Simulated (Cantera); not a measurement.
An adiabatic, constant-pressure homogeneous reactor starts with 4.05 % C₂H₄, 12.1 % O₂, 83.8 % N₂, at 1475 K and 1.10 bar.

Model: GRI-Mech 3.0 (53 species, 325 reactions), integrated in Cantera. GRI-Mech 3.0 was tuned for natural gas; its chemistry of ethylene as a main component is partial and can be far from experiment.

Predict: time of steepest temperature rise; temperature at 0.200 s; equilibrium temperature; x(O₂) at 0.200 s; x(OH) at 0.200 s; x(O) at 0.200 s.


| Quantity | Value |
|---|---|
| time of steepest temperature rise | 51.1 µs |
| temperature at 0.200 s | 2557 K |
| equilibrium temperature | 2557 K |
| x(O₂) at 0.200 s | 0.0103 (gas-phase equilibrium 0.0103) |
| x(OH) at 0.200 s | 0.00664 (gas-phase equilibrium 0.00664) |
| x(O) at 0.200 s | 0.00186 (gas-phase equilibrium 0.00186) |
